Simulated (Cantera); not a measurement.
Input (Python, Cantera) and output of one run.

```python
import numpy as np
import cantera as ct

gas_names = """
    C CO COS CO2 CS CS2 C2 C2O C3 C3O2 C4 C5 Fe FeC5O5 FeO O O2 O3 S SO SO2 SO3 S2 S2O S8
""".split()
cond_names = """
    C(gr) Fe(a) Fe(c) Fe(d) Fe(L) FeC5O5(L) FeO(s) FeO(L) FeS(a) FeS(b) FeS(c) FeS(L) FeSO4(s) FeS2(s)
    Fe2O3(s) Fe2S3O12(s) Fe3O4(s) S(cr1) S(cr2) S(L)
""".split()


# ... load() reads the species with a 1 bar reference pressure and builds the phases ...
atoms = {
    'FeS': {'Fe': 1, 'S': 1},
    'SO3': {'S': 1, 'O': 3},
    'CO2': {'C': 1, 'O': 2},
}
top_T = {'C(gr)': 4500, 'FeSO4(s)': 950, 'FeS2(s)': 1010, 'Fe2O3(s)': 1830, 'Fe2S3O12(s)': 1100, 'Fe3O4(s)': 1870}  # K; cautious upper limits of use, not melting points


# ... equilibrate(T, P, feed) seeds the gas with the atoms and calls Mixture.equilibrate('TP', solver="vcs", rtol=1e-11, max_steps=5000) ...
results = []
feed = {'FeS': 1, 'SO3': 1.1, 'CO2': 8.9}  # mol
for P in [1000, 3500, 13000, 45000, 160000, 560000, 2000000]:
    for T in [925, 1000, 1075, 1150, 1225, 1300, 1375, 1450, 1525, 1600, 1675]:
        mix = equilibrate(T, P, feed)
        results.append((T, P, feed, dict(zip(mix.species_names, mix.species_moles))))

for T, P, feed, n in results:
    print(f"{T:7g} {P:10.4g}  " + (" + ".join(c for c in cond_names if n.get(c, 0) > 1e-12) or "gas only"))
```

It prints:

```
    925       1000  FeS(c) + Fe3O4(s)
   1000       1000  FeS(c) + Fe3O4(s)
   1075       1000  FeS(c) + Fe3O4(s)
   1150       1000  FeS(c) + Fe3O4(s)
   1225       1000  FeO(s)
   1300       1000  FeO(s)
   1375       1000  FeO(s)
   1450       1000  FeO(s)
   1525       1000  FeO(s)
   1600       1000  FeO(s)
   1675       1000  FeO(L)
    925       3500  FeS(c) + Fe3O4(s)
   1000       3500  FeS(c) + Fe3O4(s)
   1075       3500  FeS(c) + Fe3O4(s)
   1150       3500  FeS(c) + Fe3O4(s)
   1225       3500  FeS(c) + Fe3O4(s)
   1300       3500  FeO(s)
   1375       3500  FeO(s)
   1450       3500  FeO(s)
   1525       3500  FeO(s)
   1600       3500  FeO(s)
   1675       3500  FeO(L)
    925    1.3e+04  FeS(c) + Fe3O4(s)
   1000    1.3e+04  FeS(c) + Fe3O4(s)
   1075    1.3e+04  FeS(c) + Fe3O4(s)
   1150    1.3e+04  FeS(c) + Fe3O4(s)
   1225    1.3e+04  FeS(c) + Fe3O4(s)
   1300    1.3e+04  FeO(s) + FeS(c)
   1375    1.3e+04  FeO(s)
   1450    1.3e+04  FeO(s)
   1525    1.3e+04  FeO(s)
   1600    1.3e+04  FeO(s)
   1675    1.3e+04  FeO(L)
    925    4.5e+04  FeS(c) + Fe3O4(s)
   1000    4.5e+04  FeS(c) + Fe3O4(s)
   1075    4.5e+04  FeS(c) + Fe3O4(s)
   1150    4.5e+04  FeS(c) + Fe3O4(s)
   1225    4.5e+04  FeS(c) + Fe3O4(s)
   1300    4.5e+04  FeS(c) + Fe3O4(s)
   1375    4.5e+04  FeO(s) + FeS(c)
   1450    4.5e+04  FeO(s)
   1525    4.5e+04  FeO(s)
   1600    4.5e+04  FeO(s)
   1675    4.5e+04  FeO(L)
    925    1.6e+05  FeS(c) + Fe3O4(s)
   1000    1.6e+05  FeS(c) + Fe3O4(s)
   1075    1.6e+05  FeS(c) + Fe3O4(s)
   1150    1.6e+05  FeS(c) + Fe3O4(s)
   1225    1.6e+05  FeS(c) + Fe3O4(s)
   1300    1.6e+05  FeS(c) + Fe3O4(s)
   1375    1.6e+05  FeS(c) + Fe3O4(s)
   1450    1.6e+05  FeO(s) + FeS(c)
   1525    1.6e+05  FeO(s)
   1600    1.6e+05  FeO(s)
   1675    1.6e+05  FeO(L)
    925    5.6e+05  FeS(c) + Fe3O4(s)
   1000    5.6e+05  FeS(c) + Fe3O4(s)
   1075    5.6e+05  FeS(c) + Fe3O4(s)
   1150    5.6e+05  FeS(c) + Fe3O4(s)
   1225    5.6e+05  FeS(c) + Fe3O4(s)
   1300    5.6e+05  FeS(c) + Fe3O4(s)
   1375    5.6e+05  FeS(c) + Fe3O4(s)
   1450    5.6e+05  FeO(s) + FeS(c)
   1525    5.6e+05  FeO(s) + FeS(L)
   1600    5.6e+05  FeO(s)
   1675    5.6e+05  FeO(L)
    925      2e+06  FeS2(s) + Fe3O4(s)
   1000      2e+06  FeS(c) + Fe3O4(s)
   1075      2e+06  FeS(c) + Fe3O4(s)
   1150      2e+06  FeS(c) + Fe3O4(s)
   1225      2e+06  FeS(c) + Fe3O4(s)
   1300      2e+06  FeS(c) + Fe3O4(s)
   1375      2e+06  FeS(c) + Fe3O4(s)
   1450      2e+06  FeS(c) + Fe3O4(s)
   1525      2e+06  FeO(s) + FeS(L)
   1600      2e+06  FeO(s) + FeS(L)
   1675      2e+06  FeO(L)
```

Cantera equilibrium calculation (NASA polynomials, part measured and part estimated; ideal gas, pure solids and liquids). Metal and sulfide melt together well below either melting point, which pure phases cannot show. Mutual solubility and eutectic melting of coexisting phases are not modelled. The tables' stoichiometric FeO is somewhat more stable than real wüstite, so its field is too wide. FeO, FeS: taken at fixed stoichiometry.
